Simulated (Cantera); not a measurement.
## Reactions in the system N-Nb-O

Standard-state values (1 bar) from the NASA 1993 polynomials, evaluated with Cantera. Values are per mole of reaction as written; species without (g) are pure solids or liquids, kept so even where they would boil at 1 bar. NbO: taken at fixed stoichiometry.

3 NbO2(g) → O3(g) + 3 NbO

```json
[
 {"T (K)": "1075", "ΔH° (kJ)": "-488.2", "ΔS° (J/K)": "-395.5", "ΔG° (kJ)": "-63.1", "log10 K": "3.07"},
 {"T (K)": "1100", "ΔH° (kJ)": "-487.1", "ΔS° (J/K)": "-394.4", "ΔG° (kJ)": "-53.2", "log10 K": "2.53"},
 {"T (K)": "1125", "ΔH° (kJ)": "-486.0", "ΔS° (J/K)": "-393.4", "ΔG° (kJ)": "-43.4", "log10 K": "2.01"},
 {"T (K)": "1150", "ΔH° (kJ)": "-484.8", "ΔS° (J/K)": "-392.4", "ΔG° (kJ)": "-33.5", "log10 K": "1.52"},
 {"T (K)": "1175", "ΔH° (kJ)": "-483.7", "ΔS° (J/K)": "-391.4", "ΔG° (kJ)": "-23.7", "log10 K": "1.06"},
 {"T (K)": "1200", "ΔH° (kJ)": "-482.5", "ΔS° (J/K)": "-390.5", "ΔG° (kJ)": "-14.0", "log10 K": "0.61"},
 {"T (K)": "1225", "ΔH° (kJ)": "-481.3", "ΔS° (J/K)": "-389.5", "ΔG° (kJ)": "-4.2", "log10 K": "0.18"},
 {"T (K)": "1250", "ΔH° (kJ)": "-480.1", "ΔS° (J/K)": "-388.5", "ΔG° (kJ)": "5.5", "log10 K": "-0.23"}
]
```

10 NO2(g) + 6 Nb → 5 N2O(g) + 3 Nb2O5

| T (K) | ΔH° (kJ) | ΔS° (J/K) | ΔG° (kJ) | log10 K |
|---|---|---|---|---|
| 1075 | -5554.7 | -983.6 | -4497.4 | 218.53 |
| 1100 | -5552.1 | -981.2 | -4472.8 | 212.39 |
| 1125 | -5549.5 | -978.8 | -4448.3 | 206.53 |
| 1150 | -5546.8 | -976.5 | -4423.9 | 200.94 |
| 1175 | -5544.2 | -974.2 | -4399.5 | 195.58 |
| 1200 | -5541.6 | -972.0 | -4375.2 | 190.44 |
| 1225 | -5539.0 | -969.9 | -4350.9 | 185.52 |
| 1250 | -5536.4 | -967.8 | -4326.7 | 180.80 |
